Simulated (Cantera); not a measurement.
Source: NASA polynomial tables (part measured, part estimated), evaluated in Cantera. Values are per mole of reaction as written; species without (g) are pure solids or liquids, kept so even where they would boil at 1 bar. NbO: taken at fixed stoichiometry.

Problem. Between 1425 and 2175 K, where is each reaction favourable under standard conditions?
- 7 NbO + 3 H₂O(g) + 2 NO₂(g) ⇌ 7 NbO₂(g) + 2 NH₃(g)

Solution. 
- 7 NbO + 3 H₂O(g) + 2 NO₂(g) ⇌ 7 NbO₂(g) + 2 NH₃(g): ΔG° is 872 kJ at 1425 K and 297 kJ at 2175 K; it stays positive (K < 1). ΔH° is 1902 kJ and ΔS° 738 J/K at 2175 K.
